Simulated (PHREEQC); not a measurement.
A made-up water analysis in mg/L, 25 °C, pH 3.74, pe 11.9:

```
constituent   mg/L
-----------  -----
Na             120
K                3
Ca            84.4
Mg            6.15
Cl              38
S(6) as SO4    434
Cu(2)         5.11
Si as SiO2   0.069
Fe(3)         1.74
```

Na is adjusted to close the charge balance.
Valence states are taken as typed.

Computed with PHREEQC (ion-association model, wateq4f.dat).

Question: Give the saturation index SI = log(IAP/K) of Chalcanthite (CuSO4:5H2O), Fe(OH)3(a) (Fe(OH)3), Goethite (FeOOH), Cu(OH)2 (Cu(OH)2), before anything precipitates. Which could form?

Answer: Chalcanthite -4.39; Fe(OH)3(a) -0.39; Goethite +5.50; Cu(OH)2 -5.57. Supersaturated: Goethite. (pH 3.74.)
